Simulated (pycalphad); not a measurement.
# Effect of Mn content in Si-Mn

All values are pycalphad results on the COST 507 light-alloy database (1999) (1 atm), not direct measurements. These are 1990s assessments: newer ones move some temperatures and phases. Phase fractions are per mole of atoms. Diffusion is slow at the low end, where real alloys seldom reach equilibrium.

```json
[
 {"alloy": "Si-0.95Mn (at.%)", "liquidus (K)": "1682", "first solid": "DIAMOND_A4", "solidus (K)": "1417", "phases at 700 K": "DIAMOND_A4 0.97, MN11SI19 0.03"},
 {"alloy": "Si-2.85Mn (at.%)", "liquidus (K)": "1673", "first solid": "DIAMOND_A4", "solidus (K)": "1417", "phases at 700 K": "DIAMOND_A4 0.92, MN11SI19 0.08"},
 {"alloy": "Si-3.8Mn (at.%)", "liquidus (K)": "1668", "first solid": "DIAMOND_A4", "solidus (K)": "1417", "phases at 700 K": "DIAMOND_A4 0.90, MN11SI19 0.10"},
 {"alloy": "Si-5.7Mn (at.%)", "liquidus (K)": "…", "first solid": "DIAMOND_A4", "solidus (K)": "1417", "phases at 700 K": "…"},
 {"alloy": "Si-11.4Mn (at.%)", "liquidus (K)": "1625", "first solid": "DIAMOND_A4", "solidus (K)": "1417", "phases at 700 K": "DIAMOND_A4 0.69, MN11SI19 0.31"},
 {"alloy": "Si-15.2Mn (at.%)", "liquidus (K)": "1601", "first solid": "DIAMOND_A4", "solidus (K)": "1417", "phases at 700 K": "DIAMOND_A4 0.59, MN11SI19 0.41"}
]
```

Some entries are withheld; supply them.


- Si-5.7Mn (at.%), liquidus (K): 1657
- Si-5.7Mn (at.%), phases at 700 K: DIAMOND_A4 0.84, MN11SI19 0.16

Database names, with the compositions (at.%) that they take in these runs: MN11SI19: Si 63 Mn 37. DIAMOND_A4 is diamond (Si).
